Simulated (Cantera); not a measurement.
Charge: 1 mol HMDSO, 2.8 mol O3, a varied amount of N2, held at 10.0 Torr.

Method: chemical equilibrium by Gibbs-energy minimisation in Cantera with the NASA 1993 tables (ideal gas, pure condensed phases). Candidate condensed phases: C, C6H6, C7H8, C8H18, H2O, Si, SiC, SiO2, Si2N2O, Si3N4; 151 gas species. The feed counts by its element totals alone. N2 is the only nitrogen source here; it is nearly inert below about 1500 K, so the nitride shown seldom forms there in practice. Mutual solubility and eutectic melting of coexisting phases are not modelled. The tables hold silica as quartz up to 1696 K and as liquid above; real silica turns to tridymite and cristobalite and melts near 1996 K. Rates play no part.

Stable condensed phases, one row left out:

```
T in K \ n(N2) in mol
         2.1   3 4.5 6.5 9.6  14  21  30  44  65  95 140
   1800    A   A   A   A   A   A   A   A   A   A   A   A
   1700    A   A   A   A   A   A   A   A   A   A   A   A
   1600    B   B   B   B   B   B   B   B   B   A   A   A
   1500    B   B   B   B   B   B   B   B   B   B   B   B
   1400    B   B   B   B   B   B   B   B   B   B   B   B
   1300    B   B   B   B   B   B   B   B   B   B   B   B
   1200    C   C   C   C   C   C   B   B   B   B   B   B
   1000    C   C   C   C   C   C   C   C   C   C   C   C
    900    C   C   C   C   C   C   C   C   C   C   C   C
    800    C   C   C   C   C   C   C   C   C   C   C   C
```

A: SiO2; B: SiO2 + Si2N2O; C: C + SiO2.

Give the row for 1100 K.

2.1: C + SiO2; 3: C + SiO2; 4.5: C + SiO2; 6.5: C + SiO2; 9.6: C + SiO2; 14: C + SiO2; 21: C + SiO2; 30: C + SiO2; 44: C + SiO2; 65: C + SiO2; 95: C + SiO2; 140: SiO2 + Si2N2O.
